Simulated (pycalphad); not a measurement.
Phase fields of Si-Sn as a text map

CALPHAD calculation (pycalphad, COST 507 light-alloy database (1999)), 1 atm. These are 1990s assessments: newer ones move some temperatures and phases.

Columns run from 0.2 at.% Sn, then 2 to 98 at.% in steps of 2, to 99.8 at.%; rows are temperatures in K.

```
 1733 aaaaaaaaaaaaaaaaaaaaaaaaaaaaaaaaaaaaaaaaaaaaaaaaaaa
 1702 aaaaaaaaaaaaaaaaaaaaaaaaaaaaaaaaaaaaaaaaaaaaaaaaaaa
 1672 bbaaaaaaaaaaaaaaaaaaaaaaaaaaaaaaaaaaaaaaaaaaaaaaaaa
 1641 bbbbbbbbbbbaaaaaaaaaaaaaaaaaaaaaaaaaaaaaaaaaaaaaaaa
 1610 bbbbbbbbbbbbbbbbbbbbbbbbbbbaaaaaaaaaaaaaaaaaaaaaaaa
 1579 bbbbbbbbbbbbbbbbbbbbbbbbbbbbbbbbbaaaaaaaaaaaaaaaaaa
 1548 bbbbbbbbbbbbbbbbbbbbbbbbbbbbbbbbbbbbbbaaaaaaaaaaaaa
 1517 bbbbbbbbbbbbbbbbbbbbbbbbbbbbbbbbbbbbbbbbbaaaaaaaaaa
 1487 bbbbbbbbbbbbbbbbbbbbbbbbbbbbbbbbbbbbbbbbbbbaaaaaaaa
 1456 bbbbbbbbbbbbbbbbbbbbbbbbbbbbbbbbbbbbbbbbbbbbbaaaaaa
 1425 bbbbbbbbbbbbbbbbbbbbbbbbbbbbbbbbbbbbbbbbbbbbbbaaaaa
 1394 bbbbbbbbbbbbbbbbbbbbbbbbbbbbbbbbbbbbbbbbbbbbbbbaaaa
 1363 bbbbbbbbbbbbbbbbbbbbbbbbbbbbbbbbbbbbbbbbbbbbbbbbaaa
 1332 bbbbbbbbbbbbbbbbbbbbbbbbbbbbbbbbbbbbbbbbbbbbbbbbaaa
 1302 bbbbbbbbbbbbbbbbbbbbbbbbbbbbbbbbbbbbbbbbbbbbbbbbbaa
 1271 bbbbbbbbbbbbbbbbbbbbbbbbbbbbbbbbbbbbbbbbbbbbbbbbbaa
 1240 bbbbbbbbbbbbbbbbbbbbbbbbbbbbbbbbbbbbbbbbbbbbbbbbbaa
 1209 bbbbbbbbbbbbbbbbbbbbbbbbbbbbbbbbbbbbbbbbbbbbbbbbbba
 1178 bbbbbbbbbbbbbbbbbbbbbbbbbbbbbbbbbbbbbbbbbbbbbbbbbba
 1147 bbbbbbbbbbbbbbbbbbbbbbbbbbbbbbbbbbbbbbbbbbbbbbbbbba
 1117 bbbbbbbbbbbbbbbbbbbbbbbbbbbbbbbbbbbbbbbbbbbbbbbbbba
 1086 bbbbbbbbbbbbbbbbbbbbbbbbbbbbbbbbbbbbbbbbbbbbbbbbbba
 1055 bbbbbbbbbbbbbbbbbbbbbbbbbbbbbbbbbbbbbbbbbbbbbbbbbba
 1024 bbbbbbbbbbbbbbbbbbbbbbbbbbbbbbbbbbbbbbbbbbbbbbbbbba
  993 bbbbbbbbbbbbbbbbbbbbbbbbbbbbbbbbbbbbbbbbbbbbbbbbbba
  962 bbbbbbbbbbbbbbbbbbbbbbbbbbbbbbbbbbbbbbbbbbbbbbbbbba
  932 bbbbbbbbbbbbbbbbbbbbbbbbbbbbbbbbbbbbbbbbbbbbbbbbbbb
  901 bbbbbbbbbbbbbbbbbbbbbbbbbbbbbbbbbbbbbbbbbbbbbbbbbbb
  870 bbbbbbbbbbbbbbbbbbbbbbbbbbbbbbbbbbbbbbbbbbbbbbbbbbb
  839 bbbbbbbbbbbbbbbbbbbbbbbbbbbbbbbbbbbbbbbbbbbbbbbbbbb
  808 bbbbbbbbbbbbbbbbbbbbbbbbbbbbbbbbbbbbbbbbbbbbbbbbbbb
  777 bbbbbbbbbbbbbbbbbbbbbbbbbbbbbbbbbbbbbbbbbbbbbbbbbbb
  747 bbbbbbbbbbbbbbbbbbbbbbbbbbbbbbbbbbbbbbbbbbbbbbbbbbb
  716 bbbbbbbbbbbbbbbbbbbbbbbbbbbbbbbbbbbbbbbbbbbbbbbbbbb
  685 bbbbbbbbbbbbbbbbbbbbbbbbbbbbbbbbbbbbbbbbbbbbbbbbbbb
  654 bbbbbbbbbbbbbbbbbbbbbbbbbbbbbbbbbbbbbbbbbbbbbbbbbbb
  623 bbbbbbbbbbbbbbbbbbbbbbbbbbbbbbbbbbbbbbbbbbbbbbbbbbb
  592 bbbbbbbbbbbbbbbbbbbbbbbbbbbbbbbbbbbbbbbbbbbbbbbbbbb
  562 bbbbbbbbbbbbbbbbbbbbbbbbbbbbbbbbbbbbbbbbbbbbbbbbbbb
  531 bbbbbbbbbbbbbbbbbbbbbbbbbbbbbbbbbbbbbbbbbbbbbbbbbbb
  500 ccccccccccccccccccccccccccccccccccccccccccccccccccc
```

Key: a = LIQUID; b = DIAMOND_A4 + LIQUID; c = BCT_A5 + DIAMOND_A4.

DIAMOND_A4 is diamond (Si); BCT_A5 is bct (Sn).
